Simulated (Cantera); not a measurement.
Cantera with NASA thermochemical tables; ideal gases at 1 bar, condensed phases pure. Values are per mole of reaction as written; species without (g) are pure solids or liquids, kept so even where they would boil at 1 bar. NbO: taken at fixed stoichiometry.

2 NO₂(g) + 8 NbO₂(g) → 4 Nb₂O₅ + N₂(g), with ΔH° = -6066.3 kJ and ΔS° = -1921.8 J/K at 300 K.

**Question.** How far is the shortcut ΔG° ≈ ΔH°(300 K) − T·ΔS°(300 K) from the full temperature-dependent value at 723, 798, 873, 948, 1023, 1098, 1173, 1248 K?

**Answer.** 
```tsv
T (K)	shortcut (kJ)	full (kJ)	difference (kJ)	difference in log10 K
723	-4676.9	-4708.3	31.4	-2.27
798	-4532.8	-4574.9	42.1	-2.76
873	-4388.7	-4442.7	54.1	-3.23
948	-4244.5	-4311.7	67.2	-3.70
1023	-4100.4	-4181.7	81.4	-4.15
1098	-3956.3	-4052.8	96.5	-4.59
1173	-3812.1	-3924.8	112.7	-5.02
1248	-3668.0	-3797.7	129.7	-5.43
```
The shortcut ignores the heat-capacity change of the reaction.
